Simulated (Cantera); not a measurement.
An adiabatic, constant-volume homogeneous reactor starts with C2H4 : O2 : N2 = 1 : 1.5 : 5.64 (molar parts), equivalence ratio 2.0, at 1275 K and 9.87 atm.

Model: GRI-Mech 3.0 (53 species, 325 reactions), integrated in Cantera. GRI-Mech 3.0 was tuned for natural gas; its chemistry of ethylene as a main component is partial and can be far from experiment. Above 3000 K some thermodynamic fits are extrapolated.

One state of this run: T (K) = 3039; P (bar) = 28.4; x C2H4 = <1e-12; x O2 = 4.52e-5; x C2H = <1e-12; x OH = 0.00274; x N2O = 1.64e-7; x C2H2 = 2.94e-11. x: mole fraction; the columns are a selection and need not sum to one.

Q: Which value of t (s) does it belong to?
A) 0.0264
B) 1.57e-5
C) 6.06e-5
D) 8.00e-6

A: A, 0.0264
